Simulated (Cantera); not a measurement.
# Adiabatic ignition

An adiabatic, constant-volume homogeneous reactor starts with 4.03 % CH4, 0.339 % CO, 6.46 % O2, 75.5 % N2, 13.7 % H2O, at 1375 K and 0.720 bar.

Cantera simulation using GRI-Mech 3.0 (53 species, 325 reactions); the numbers are that mechanism's predictions, not measurements.

```tsv
t (s)	T (K)	P (bar)	x CH4	x CO	x O2	x H2O2	x CH2CO	x OH
3.00e-6	1375	0.720	0.0403	0.00339	0.0646	9.07e-12	<1e-12	5.20e-10
8.46e-6	1375	0.720	0.0403	0.00339	0.0646	6.56e-11	<1e-12	9.32e-10
2.38e-5	1375	0.720	0.0403	0.00339	0.0646	4.06e-10	<1e-12	1.30e-9
6.72e-5	1375	0.720	0.0403	0.00339	0.0646	1.82e-9	<1e-12	2.37e-9
0.000189	1375	0.720	0.0403	0.00339	0.0646	5.35e-9	1.72e-12	5.75e-9
0.000534	1375	0.720	0.0403	0.00339	0.0646	9.89e-9	1.74e-11	1.71e-8
0.00151	1375	0.720	0.0403	0.00339	0.0645	1.01e-8	2.26e-10	5.38e-8
0.00424	1375	0.720	0.0402	0.00339	0.0645	1.68e-8	7.87e-9	1.17e-7
0.0120	1379	0.722	0.0395	0.00350	0.0641	6.26e-8	5.69e-7	2.74e-7
0.0337	2142	1.14	<1e-12	0.0150	7.36e-5	5.94e-9	<1e-12	0.000792
0.0950	2144	1.14	<1e-12	0.0150	5.10e-5	4.28e-9	<1e-12	0.000665
0.268	2144	1.14	<1e-12	0.0150	5.05e-5	4.25e-9	<1e-12	0.000662
0.755	2143	1.14	<1e-12	0.0150	5.00e-5	4.22e-9	<1e-12	0.000658
2.13	2143	1.14	<1e-12	0.0150	4.99e-5	4.21e-9	<1e-12	0.000658
6.00	2143	1.14	<1e-12	0.0150	4.99e-5	4.21e-9	<1e-12	0.000658
```
x: mole fraction; the columns are a selection and need not sum to one.

The time of steepest temperature rise is 27.8 ms and the temperature at 6.00 s comes out as 2143 K. The equilibrium temperature is 2143 K, the x(CH4) at 6.00 s is <1e-12 (gas-phase equilibrium <1e-12) and the x(CO) at 6.00 s is 0.0150 (gas-phase equilibrium 0.0150). The x(O2) at 6.00 s is 4.99e-5 (gas-phase equilibrium 4.99e-5).
